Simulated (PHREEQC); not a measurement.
0.17 g of hydrous ferric oxide (600 m²/g; 0.2 weak and 0.005 strong sites per Fe, Dzombak-Morel constants, diffuse double layer) in 1 kg of water with 0.05 mol/kgw of an inert sodium salt and 0.0012 mmol/kgw CdCl2 and 0.97 mmol/kgw ZnCl2, at 25 °C; the pH is set by adding NaOH or the inert anion's acid. O2 is buffered at 0.21 atm. The system is closed to CO2. No solid was allowed to form.

Base run: PHREEQC, ion-association model, wateq4f.dat. Each further column changes one thing. The table gives Zn sorbed (%).

```
pH     base  no electrostatic term (-no_edl)  background salt from 0.05 to 0.005 mol/kgw  oxide from 0.17 to 0.85 g/kgw  5e-05 mol/kgw Ag2SO4 added
-----  ----  -------------------------------  ------------------------------------------  -----------------------------  --------------------------
3       0.0                              0.0                                         0.0                            0.0                         0.0
3.67    0.0                              0.0                                         0.0                            0.0                         0.0
4.33    0.1                              0.1                                         0.1                            0.4                         0.1
5.67    1.6                              [?]                                         1.5                            [?]                         1.7
6.33    6.6                             18.6                                         6.1                            [?]                         7.4
7      16.1                             36.8                                        14.6                            [?]                         [?]
7.67   22.1                             39.9                                        19.9                           86.8                        22.4
8.33   23.8                             40.2                                        21.4                           95.8                        23.8
9.67   21.0                             37.9                                        20.2                           94.9                        20.8
10.33  19.8                             21.0                                        19.7                            [?]                        19.0
11     18.4                              2.7                                        19.2                           85.4                        16.1
```

**Question.** What belongs in the gaps?

**Answer.** 
- 5.67, no electrostatic term (-no_edl): 2.8
- 5.67, oxide from 0.17 to 0.85 g/kgw: 7.7
- 6.33, oxide from 0.17 to 0.85 g/kgw: 28.4
- 7, oxide from 0.17 to 0.85 g/kgw: 63.7
- 7, 5e-05 mol/kgw Ag2SO4 added: 17.0
- 10.33, oxide from 0.17 to 0.85 g/kgw: 91.5

In at least one series the solution becomes supersaturated in solids that the run did not let form, among them Zincite(c), Zn5(OH)8Cl2. The oxide is taken as insoluble; below pH 4 it would dissolve.
